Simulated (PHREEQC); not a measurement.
PHREEQC input (ion-association model, phreeqc.dat):

```
SOLUTION 1
  temp 60
  units mmol/kgw
  pH 7 charge
END
USE solution 1
INCREMENTAL_REACTIONS true
KINETICS 1
  Quartz
    -formula SiO2
    -m0 0.04
    -parms 31 1
  -steps 3000 1750 2790 4360 7000 11100 17500 27900 43600 70000 111000 175000 279000 436000 700000 1.11e+06
  -cvode true
EQUILIBRIUM_PHASES 1
  O2(g) -0.68 10
SELECTED_OUTPUT 1
  -reset false
  -pH true
  -pe true
  -ionic_strength true
  -water true
  -kinetic_reactants Quartz
  -totals Si
  -molalities H+ H4SiO4 OH- O2 H3SiO4- H2SiO4-2
  -saturation_indices Quartz SiO2(a)
PRINT
  -reset false
END
```

Selected output (columns that matter, 15 of 16 rows; time (s) added in front):

```
time (s)	pH	mu	Si	m_H+	m_H4SiO4	m_OH-	si_Quartz	si_SiO2(a)	k_Quartz	dk_Quartz
3000	6.5076	3.1093e-07	3.4256e-09	3.1093e-07	3.4212e-09	3.1093e-07	-4.9467	-6.0116	0.04	-3.4256e-09
4750	6.5076	3.1093e-07	5.4238e-09	3.1093e-07	5.4169e-09	3.1093e-07	-4.7471	-5.812	0.04	-1.9982e-09
7540	6.5076	3.1094e-07	8.6095e-09	3.1094e-07	8.5986e-09	3.1093e-07	-4.5464	-5.6114	0.04	-3.1857e-09
11900	6.5076	3.1094e-07	1.3588e-08	3.1094e-07	1.3571e-08	3.1092e-07	-4.3482	-5.4132	0.04	-4.9783e-09
18900	6.5076	3.1094e-07	2.158e-08	3.1094e-07	2.1553e-08	3.1092e-07	-4.1473	-5.2123	0.04	-7.9925e-09
30000	6.5076	3.1095e-07	3.4253e-08	3.1095e-07	3.421e-08	3.1091e-07	-3.9467	-5.0116	0.04	-1.2673e-08
47500	6.5076	3.1097e-07	5.4232e-08	3.1097e-07	5.4164e-08	3.109e-07	-3.7471	-4.8121	0.04	-1.9979e-08
119000	6.5075	3.1102e-07	1.3584e-07	3.1102e-07	1.3567e-07	3.1084e-07	-3.3484	-4.4133	0.04	-4.9761e-08
189000	6.5075	3.1107e-07	2.1571e-07	3.1107e-07	2.1544e-07	3.1079e-07	-3.1475	-4.2125	0.04	-7.9869e-08
300000	6.5073	3.1115e-07	3.4231e-07	3.1115e-07	3.4187e-07	3.1071e-07	-2.947	-4.0119	0.04	-1.266e-07
475000	6.5072	3.1127e-07	5.4178e-07	3.1127e-07	5.4109e-07	3.1059e-07	-2.7476	-3.8125	0.039999	-1.9947e-07
754000	6.5069	3.1148e-07	8.5952e-07	3.1147e-07	8.5843e-07	3.1039e-07	-2.5471	-3.6121	0.039999	-3.1774e-07
1.19e+06	6.5064	3.1179e-07	1.3554e-06	3.1179e-07	1.3537e-06	3.1008e-07	-2.3493	-3.4143	0.039999	-4.9588e-07
1.89e+06	6.5057	3.1229e-07	2.1498e-06	3.1229e-07	2.1471e-06	3.0958e-07	-2.149	-3.2139	0.039998	-7.944e-07
3e+06	6.5046	3.1308e-07	3.4052e-06	3.1308e-07	3.4009e-06	3.088e-07	-1.9492	-3.0142	0.039997	-1.2554e-06
```

Species that the database lacks are ignored. Constants without temperature data keep their 25 °C values here.
